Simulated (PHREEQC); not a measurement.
Solution (65 °C and 50 atm): 0.062 mol HF, 0.45 mol NH4HF2 and 0.11 mol H3PO4 per kg of water. It is in equilibrium with CO2 at log p = 0 (atm). Otherwise closed; pH follows from the charge balance.

The numbers come from PHREEQC with the ion-association model, phreeqc.dat.

| Property | Result |
|---|---|
| pH | 2.81 |
| ionic strength | 0.452 mol/kgw |
| activity of water | 0.978 |
| density | 0.998 g/cm³ |
| total alkalinity | -622 meq/kg |

| species | molality | activity | log γ |
|---|---|---|---|
| NH4+ | 0.450 | 0.261 | -0.237 |
| HF | 0.380 | 0.422 | 0.045 |
| HF2- | 0.221 | 0.158 | -0.147 |
| F- | 0.140 | 0.0867 | -0.207 |
| H2PO4- | 0.0912 | 0.0621 | -0.167 |
| H3PO4 | 0.0188 | 0.0208 | 0.045 |
| CO2 | 0.0129 | 0.0143 | 0.045 |

No solid was allowed to form. Under pressure, the constants of complexes without a molar volume in the database are unreliable. Carbamate, which ammonia and carbonate form, is missing from the database. Away from 25 °C the constants follow the database's enthalpies or fits; those with neither stay at their 25 °C values.
